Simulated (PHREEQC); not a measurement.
Part of a PHREEQC output (ion-association model, wateq4f.dat) (species under 1e-09 mol/kgw left out):

```
Initial solution 1.

-----------------------------Solution composition------------------------------

	Elements           Molality       Moles

	K                 2.600e-04   2.600e-04
	N(5)              2.860e-03   2.860e-03
	Pb                1.300e-03   1.300e-03

----------------------------Description of solution----------------------------

                                       pH  =   5.356      Charge balance
                                       pe  =   4.000
                        Activity of water  =   1.000
                 Ionic strength (mol/kgw)  =   4.076e-03
                       Mass of water (kg)  =   1.000e+00
                 Total alkalinity (eq/kg)  =   7.559e-17
                       Temperature (°C)  =  27.00
                  Electrical balance (eq)  =   1.729e-15
 Percent error, 100*(Cat-|An|)/(Cat+|An|)  =   0.00
                               Iterations  =   7
                                  Total H  = 1.110124e+02
                                  Total O  = 5.551480e+01

----------------------------Distribution of species----------------------------

                                               Log       Log       Log    mole V
   Species          Molality    Activity  Molality  Activity     Gamma  cm³/mol

   H+              4.689e-06   4.401e-06    -5.329    -5.356    -0.027      0.00
   OH-             2.833e-09   2.642e-09    -8.548    -8.578    -0.030     (0)
   H2O             5.551e+01   9.999e-01     1.744    -0.000     0.000     18.08
K             2.600e-04
   K+              2.600e-04   2.424e-04    -3.585    -3.615    -0.030     (0)
N(5)          2.860e-03
   NO3-            2.820e-03   2.628e-03    -2.550    -2.580    -0.031     (0)
   PbNO3+          3.964e-05   3.699e-05    -4.402    -4.432    -0.030     (0)
Pb            1.300e-03
   Pb+2            1.256e-03   9.516e-04    -2.901    -3.022    -0.120     (0)
   PbNO3+          3.964e-05   3.699e-05    -4.402    -4.432    -0.030     (0)
   PbOH+           4.518e-06   4.215e-06    -5.345    -5.375    -0.030     (0)
   Pb2OH+3         1.675e-07   8.981e-08    -6.776    -7.047    -0.271     (0)

------------------------------Saturation indices-------------------------------

  Phase               SI** log IAP   log K(300 K,   1 atm)

  H2(g)           -18.71    -21.87   -3.16  H2
  H2O(g)           -1.46     -0.00    1.46  H2O
  Litharge         -4.95      7.69   12.64  PbO
  Massicot         -5.14      7.69   12.83  PbO
  Minium          -31.40     41.79   73.19  Pb3O4
  O2(g)           -45.09    -48.00   -2.91  O2
  Pb(OH)2          -0.39      7.69    8.08  Pb(OH)2
  Pb2O(OH)2       -10.82     15.38   26.20  PbO:Pb(OH)2
  Pb2O3           -26.94     34.10   61.04  Pb2O3
  PbMetal         -15.29    -11.02    4.27  Pb
  PbO:0.3H2O       -5.29      7.69   12.98  PbO:0.33H2O
  Plattnerite     -22.55     26.40   48.95  PbO2

**For a gas, SI = log10(fugacity). Fugacity = pressure * phi / 1 atm.
  For ideal gases, phi = 1.
```

Problem. What share of the Pb does its main species hold, and what mean charge does dissolved Pb carry?

Solution. Pb+2 holds 97 % of the Pb; over all its species the charge per Pb is 1.97.

No solid was allowed to form. Rows of some solids may be left out of the saturation table. The pe isn't typed and stays at its default of 4, so the indices of metals, sulfur and redox gases mean little.
